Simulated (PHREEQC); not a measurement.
Part of a PHREEQC output (ion-association model, wateq4f.dat) (species under 1e-09 mol/kgw left out):

```
Initial solution 1.

-----------------------------Solution composition------------------------------

	Elements           Molality       Moles

	Ca                5.940e-05   5.940e-05
	Cl                1.300e-03   1.300e-03
	Na                1.520e-03   1.520e-03
	S(6)              1.694e-04   1.694e-04

----------------------------Description of solution----------------------------

                                       pH  =   6.861      Charge balance
                                       pe  =   4.000
                        Activity of water  =   1.000
                 Ionic strength (mol/kgw)  =   1.860e-03
                       Mass of water (kg)  =   1.000e+00
                 Total alkalinity (eq/kg)  =  -4.285e-20
                       Temperature (°C)  =  34.00
                  Electrical balance (eq)  =  -4.608e-18
 Percent error, 100*(Cat-|An|)/(Cat+|An|)  =  -0.00
                               Iterations  =   4
                                  Total H  = 1.110124e+02
                                  Total O  = 5.550689e+01

----------------------------Distribution of species----------------------------

                                               Log       Log       Log    mole V
   Species          Molality    Activity  Molality  Activity     Gamma  cm³/mol

   OH-             1.463e-07   1.393e-07    -6.835    -6.856    -0.021     (0)
   H+              1.440e-07   1.376e-07    -6.842    -6.861    -0.020      0.00
   H2O             5.551e+01   9.999e-01     1.744    -0.000     0.000     18.12
Ca            5.940e-05
   Ca+2            5.797e-05   4.787e-05    -4.237    -4.320    -0.083     (0)
   CaSO4           1.426e-06   1.427e-06    -5.846    -5.846     0.000     (0)
Cl            1.300e-03
   Cl-             1.300e-03   1.238e-03    -2.886    -2.907    -0.021     (0)
Na            1.520e-03
   Na+             1.519e-03   1.447e-03    -2.818    -2.839    -0.021     (0)
   NaSO4-          1.107e-06   1.055e-06    -5.956    -5.977    -0.021     (0)
S(6)          1.694e-04
   SO4-2           1.669e-04   1.377e-04    -3.778    -3.861    -0.084     (0)
   CaSO4           1.426e-06   1.427e-06    -5.846    -5.846     0.000     (0)
   NaSO4-          1.107e-06   1.055e-06    -5.956    -5.977    -0.021     (0)
   HSO4-           2.369e-09   2.257e-09    -8.625    -8.646    -0.021     (0)

------------------------------Saturation indices-------------------------------

  Phase               SI** log IAP   log K(307 K,   1 atm)

  Gypsum           -3.59     -8.18   -4.59  CaSO4:2H2O
  H2(g)           -21.72    -24.91   -3.19  H2
  H2O(g)           -1.28     -0.00    1.28  H2O
  Halite           -7.35     -5.75    1.60  NaCl
  Mirabilite       -8.83     -9.54   -0.71  Na2SO4:10H2O
  O2(g)           -36.79    -39.74   -2.95  O2
  Portlandite     -12.73      9.40   22.13  Ca(OH)2
  Thenardite       -9.35     -9.54   -0.19  Na2SO4

**For a gas, SI = log10(fugacity). Fugacity = pressure * phi / 1 atm.
  For ideal gases, phi = 1.
```

Problem. What share of the Ca does its main species hold, and what mean charge does dissolved Ca carry?

Solution. Ca+2 holds 98 % of the Ca; over all its species the charge per Ca is 1.95.

Precipitation was switched off in this run. Rows of some solids may be left out of the saturation table. The pe isn't typed and stays at its default of 4, so the indices of metals, sulfur and redox gases mean little. Solids whose constants lack an enthalpy keep their 25 °C log K in the table.
